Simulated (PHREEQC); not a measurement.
Copper plating or etch bath: speciation

Solution (45 °C): 0.082 mol CuCl2, 0.0011 mol HCl and 0.008 mol H3BO3 per kg of water. It is in equilibrium with CO2 at log p = -2 (atm). Otherwise closed; pH follows from the charge balance.

The numbers come from PHREEQC with the ion-association model, wateq4f.dat.

### Question
Give the saturation index SI = log(IAP/K) of Atacamite (Cu2(OH)3Cl), Cu(OH)2 (Cu(OH)2), Tenorite (CuO), Malachite (Cu2(OH)2CO3), before anything precipitates. Which could form?

### Answer
Atacamite -1.72; Cu(OH)2 -3.53; Tenorite -2.51; Malachite -5.39. All of them are undersaturated. (pH 3.06.)

Away from 25 °C the constants follow the database's enthalpies or fits; those with neither stay at their 25 °C values.

A positive SI says that a solid can form, not how fast.
